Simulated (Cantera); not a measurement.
An adiabatic, constant-volume homogeneous reactor starts with 10.6 % C2H4, 18.7 % O2, 70.6 % N2, equivalence ratio 1.7, at 1500 K and 1.00 bar.

Cantera simulation using GRI-Mech 3.0 (53 species, 325 reactions); the numbers are that mechanism's predictions, not measurements. GRI-Mech 3.0 was tuned for natural gas; its chemistry of ethylene as a main component is partial and can be far from experiment. Above 3000 K some thermodynamic fits are extrapolated.

**Question.** Predict: time of steepest temperature rise; temperature at 0.200 s; equilibrium temperature; x(O2) at 0.200 s; x(CO) at 0.200 s; x(CH2O) at 0.200 s; x(O) at 0.200 s; x(H2O2) at 0.200 s.

**Answer.** 
```
Item                                                                Result
---------------------------------  ---------------------------------------
time of steepest temperature rise                                  28.9 µs
temperature at 0.200 s                                              3057 K
equilibrium temperature                                             3057 K
x(O2) at 0.200 s                   0.00185 (gas-phase equilibrium 0.00185)
x(CO) at 0.200 s                       0.157 (gas-phase equilibrium 0.157)
x(CH2O) at 0.200 s                 1.08e-8 (gas-phase equilibrium 1.08e-8)
x(O) at 0.200 s                    0.00384 (gas-phase equilibrium 0.00384)
x(H2O2) at 0.200 s                 1.09e-7 (gas-phase equilibrium 1.09e-7)
```
